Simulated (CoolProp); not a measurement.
A single-stage vapour-compression cycle with the fluid: evaporating at 289.15 K (dew point), condensing at 311.15 K (bubble point), superheat 8 K, subcooling 0 K, compressor efficiency 0.7, no pressure losses. The same conditions are run with several fluids, on thermodynamics alone (safety and materials aside).

Computed with CoolProp (reference Helmholtz-energy equation of state of each fluid (R1123: Akasaka 2020; n-butane: Bücker 2006; CF3OCH3 (HFE-143m): Akasaka 2012; fluoroethane (R161): Wu 2012; chloromethane (R40): Thol 2014; R227EA: Lemmon 2016)).

```csv
fluid,cooling COP,pressure ratio,discharge temperature (K),refrigerating effect (kJ/kg),volumetric capacity (kJ/m³)
R1123,6.91,1.71,329.0,123,8940
n-butane,8.42,1.96,322.7,330,1500
CF3OCH3 (HFE-143m),8.11,1.89,324.3,161,3230
fluoroethane (R161),8.07,1.81,334.2,316,5030
chloromethane (R40),8.30,1.88,350.7,357,3500
R227EA,7.94,1.94,317.1,97.2,2550
```
